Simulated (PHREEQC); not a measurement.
A made-up water analysis in mg/kgw, 25 °C, pH 5.89, pe 9.9: Na 1.5; K 5.52; Ca 1.96; Mg 1.25; Cl 2.5; S(6) as SO4 8.8; Alkalinity as HCO3 8.82; N(5) as NO3 0.0221; Ba 0.324.

Valence states are taken as typed.

The numbers come from PHREEQC with the ion-association model, phreeqc.dat.

```tsv
quantity	before	after
CO2 (mol/kgw)	0.000411	0.00102
HCO3- (mol/kgw)	0.000146	0.000148
Ba+2 (mol/kgw)	2.27e-6	2.27e-6
MgSO4 (mol/kgw)	8.54e-7	8.54e-7
CaSO4 (mol/kgw)	6.19e-7	6.18e-7
BaSO4 (mol/kgw)	8.22e-8	8.21e-8
SI of Barite (BaSO4)	+0.06	+0.06
SI of Gypsum (CaSO4:2H2O)	-3.88	-3.88
```

**Question.** Which change was made?
A) Ca from 1.96 to 0.98 mg/kgw
B) pH from 5.89 to 5.5 at the same alkalinity
C) all concentrations times 3 at the same typed pH
D) temperature from 25 to 75 °C at the same typed pH

**Answer.** B, pH from 5.89 to 5.5 at the same alkalinity

This is a speciation only: nothing precipitates in the calculation. Some of these states are supersaturated (in Barite, for instance).
